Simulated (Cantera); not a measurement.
An isothermal, constant-pressure homogeneous reactor starts with 1.35 % C₂H₄, 2.22 % O₂, 96.4 % N₂, equivalence ratio 1.8, at 950 K and 1.00 bar.

Computed with Cantera and GRI-Mech 3.0 (53 species, 325 reactions). GRI-Mech 3.0 was tuned for natural gas; its chemistry of ethylene as a main component is partial and can be far from experiment. Below about 1000 K GRI-Mech 3.0 lacks low-temperature oxidation paths. The temperature is held fixed by assumption; the heat of reaction is taken as removed at once.

Problem. Predict: x(C₂H₄) at 50.0 s; x(O₂) at 50.0 s; x(CO₂) at 50.0 s.

Solution. 
```
Property                                            Value
-----------------  --------------------------------------
x(C₂H₄) at 50.0 s  0.00151 (gas-phase equilibrium <1e-12)
x(O₂) at 50.0 s    4.85e-7 (gas-phase equilibrium <1e-12)
x(CO₂) at 50.0 s   0.00331 (gas-phase equilibrium 0.0102)
```
